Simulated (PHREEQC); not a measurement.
Part of a PHREEQC output (ion-association model, wateq4f.dat) (species under 1e-09 mol/kgw left out):

```
Initial solution 1.

-----------------------------Solution composition------------------------------

	Elements           Molality       Moles

	As(5)             2.900e-02   2.900e-02
	F                 6.570e-03   6.570e-03
	N(-3)             3.000e-03   3.000e-03
	S(6)              4.100e-05   4.100e-05
	Si                9.500e-05   9.500e-05

----------------------------Description of solution----------------------------

                                       pH  =   2.187      Charge balance
                                       pe  =   4.000
                        Activity of water  =   0.999
                 Ionic strength (mol/kgw)  =   1.023e-02
                       Mass of water (kg)  =   1.000e+00
                 Total alkalinity (eq/kg)  =  -3.265e-02
                       Temperature (°C)  =  90.00
                  Electrical balance (eq)  =  -5.245e-17
 Percent error, 100*(Cat-|An|)/(Cat+|An|)  =  -0.00
                               Iterations  =  12
                                  Total H  = 1.111155e+02
                                  Total O  = 5.562276e+01

----------------------------Distribution of species----------------------------

                                               Log       Log       Log    mole V
   Species          Molality    Activity  Molality  Activity     Gamma  cm³/mol

   H+              7.216e-03   6.503e-03    -2.142    -2.187    -0.045      0.00
   H2O             5.551e+01   9.992e-01     1.744    -0.000     0.000     18.66
As(5)         2.900e-02
   H3AsO4          1.904e-02   1.909e-02    -1.720    -1.719     0.001     (0)
   H2AsO4-         9.956e-03   8.833e-03    -2.002    -2.054    -0.052     (0)
   HAsO4-2         1.913e-07   1.186e-07    -6.718    -6.926    -0.208     (0)
F             6.570e-03
   HF              6.343e-03   6.357e-03    -2.198    -2.197     0.001     (0)
   F-              2.007e-04   1.778e-04    -3.697    -3.750    -0.053     (0)
   H2F2            7.812e-06   7.830e-06    -5.107    -5.106     0.001     (0)
   HF2-            5.278e-06   4.674e-06    -5.278    -5.330    -0.053     (0)
   SiF6-2          9.541e-08   5.993e-08    -7.020    -7.222    -0.202     (0)
N(-3)         3.000e-03
   NH4+            3.000e-03   2.662e-03    -2.523    -2.575    -0.052     (0)
   NH4SO4-         2.857e-07   2.543e-07    -6.544    -6.595    -0.050     (0)
   NH3             9.786e-09   9.786e-09    -8.009    -8.009     0.000     (0)
S(6)          4.100e-05
   HSO4-           2.889e-05   2.568e-05    -4.539    -4.590    -0.051     (0)
   SO4-2           1.182e-05   7.417e-06    -4.927    -5.130    -0.202     (0)
   NH4SO4-         2.857e-07   2.543e-07    -6.544    -6.595    -0.050     (0)
Si            9.500e-05
   H4SiO4          9.490e-05   9.513e-05    -4.023    -4.022     0.001     (0)
   SiF6-2          9.541e-08   5.993e-08    -7.020    -7.222    -0.202     (0)

------------------------------Saturation indices-------------------------------

  Phase               SI** log IAP   log K(363 K,   1 atm)

  As2O5(cr)       -10.67     -3.44    7.24  As2O5
  Chalcedony       -1.09     -4.02   -2.93  SiO2
  Cristobalite     -1.16     -4.02   -2.87  SiO2
  H2(g)           -12.37    -15.75   -3.38  H2
  H2O(g)           -0.13     -0.00    0.13  H2O
  NH3(g)           -8.71     -8.01    0.70  NH3
  O2(g)           -40.54    -43.65   -3.11  O2
  Quartz           -0.83     -4.02   -3.19  SiO2
  Silicagel        -1.59     -4.02   -2.44  SiO2
  SiO2(a)          -1.75     -4.02   -2.27  SiO2

**For a gas, SI = log10(fugacity). Fugacity = pressure * phi / 1 atm.
  For ideal gases, phi = 1.
```

Q: What share of the As does its main species hold, and what mean charge does dissolved As carry?

A: H3AsO4 holds 66 % of the As; over all its species the charge per As is -0.34.

Precipitation was switched off in this run. Species that the database lacks are ignored. Away from 25 °C the constants follow the database's enthalpies or fits; those with neither stay at their 25 °C values. SiF6-2 is the database's only silicon fluoride. Rows of some solids may be left out of the saturation table. The pe isn't typed and stays at its default of 4, so the indices of metals, sulfur and redox gases mean little. Solids whose constants lack an enthalpy keep their 25 °C log K in the table.
